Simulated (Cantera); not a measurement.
A closed system holds: 1 mol Fe2O3, 0.1 mol O2, a varied amount of H2O, equilibrated at 1 atm.

Cantera equilibrium calculation (NASA polynomials, part measured and part estimated; ideal gas, pure solids and liquids). Candidate condensed phases: Fe, FeO, Fe(OH)2, Fe(OH)3, Fe2O3, Fe3O4, H2O; 12 gas species. Mutual solubility and eutectic melting of coexisting phases are not modelled. The numbers say what is thermodynamically allowed, not how fast it happens.

### Question
What condenses at these points (T in K, n(H2O) in mol): (1375, 1.1); (1325, 1.9); (1575, 4.2); (1425, 1.3); (1675, 0.86); (1525, 1.9)?

### Answer
```csv
T (K),n(H2O) in mol,condensed phases,Fe condensed (%)
1375,1.1,Fe2O3,100.0
1325,1.9,Fe2O3,100.0
1575,4.2,Fe2O3 + Fe3O4,100.0
1425,1.3,Fe2O3,100.0
1675,0.86,Fe3O4,100.0
1525,1.9,Fe2O3,100.0
```
